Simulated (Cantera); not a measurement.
## Gas activation for diamond growth

An isothermal, constant-pressure homogeneous reactor starts with 0.857 % CH₄, 96.3 % H₂, 0.770 % CO₂, 2.12 % N₂, at 3000 K and 2670 Pa.

Computed with Cantera and GRI-Mech 3.0 (53 species, 325 reactions). Radical loss at walls, strong at low pressure, is not modelled.

```json
[
 {"t (s)": "0.00100", "x CH₄": "0.000535", "x H₂": "0.881", "x CO₂": "7.89e-6", "x H₂O": "0.00644", "x O": "1.04e-5", "x C₂H₂": "0.00292", "x CH₂O": "2.65e-7"},
 {"t (s)": "0.00217", "x CH₄": "0.000159", "x H₂": "0.860", "x CO₂": "7.39e-6", "x H₂O": "0.00523", "x O": "1.48e-5", "x C₂H₂": "0.00277", "x CH₂O": "1.10e-7"},
 {"t (s)": "0.00470", "x CH₄": "6.19e-5", "x H₂": "0.826", "x CO₂": "5.49e-6", "x H₂O": "0.00309", "x O": "1.72e-5", "x C₂H₂": "0.00178", "x CH₂O": "4.84e-8"},
 {"t (s)": "0.0102", "x CH₄": "1.25e-5", "x H₂": "0.770", "x CO₂": "2.09e-6", "x H₂O": "0.000940", "x O": "1.24e-5", "x C₂H₂": "0.000732", "x CH₂O": "8.09e-9"},
 {"t (s)": "0.0221", "x CH₄": "1.18e-6", "x H₂": "0.677", "x CO₂": "2.30e-7", "x H₂O": "8.96e-5", "x O": "3.38e-6", "x C₂H₂": "0.000273", "x CH₂O": "7.55e-10"},
 {"t (s)": "0.0480", "x CH₄": "1.05e-7", "x H₂": "0.552", "x CO₂": "1.66e-9", "x H₂O": "5.65e-7", "x O": "6.63e-8", "x C₂H₂": "0.000187", "x CH₂O": "1.91e-10"},
 {"t (s)": "0.104", "x CH₄": "2.94e-8", "x H₂": "0.438", "x CO₂": "4.51e-10", "x H₂O": "1.32e-7", "x O": "4.00e-8", "x C₂H₂": "0.000129", "x CH₂O": "7.34e-11"},
 {"t (s)": "0.226", "x CH₄": "1.67e-8", "x H₂": "0.384", "x CO₂": "3.04e-10", "x H₂O": "8.09e-8", "x O": "3.88e-8", "x C₂H₂": "8.02e-5", "x CH₂O": "4.62e-11"},
 {"t (s)": "0.490", "x CH₄": "1.34e-8", "x H₂": "0.377", "x CO₂": "2.37e-10", "x H₂O": "6.23e-8", "x O": "3.19e-8", "x C₂H₂": "5.30e-5", "x CH₂O": "4.32e-11"},
 {"t (s)": "1.06", "x CH₄": "1.06e-8", "x H₂": "0.377", "x CO₂": "1.87e-10", "x H₂O": "4.91e-8", "x O": "2.51e-8", "x C₂H₂": "3.21e-5", "x CH₂O": "4.32e-11"},
 {"t (s)": "2.31", "x CH₄": "8.35e-9", "x H₂": "0.377", "x CO₂": "1.53e-10", "x H₂O": "4.00e-8", "x O": "2.05e-8", "x C₂H₂": "1.94e-5", "x CH₂O": "4.32e-11"},
 {"t (s)": "5.00", "x CH₄": "7.51e-9", "x H₂": "0.377", "x CO₂": "1.40e-10", "x H₂O": "3.68e-8", "x O": "1.88e-8", "x C₂H₂": "1.54e-5", "x CH₂O": "4.32e-11"}
]
```
x: mole fraction; the columns are a selection and need not sum to one.

Equilibrium at this temperature and pressure: CH₄ 7.45e-9, H₂ 0.377, CO₂ 1.39e-10, H₂O 3.65e-8, O 1.87e-8, C₂H₂ 1.51e-5, CH₂O 4.32e-11 (gas phase only).
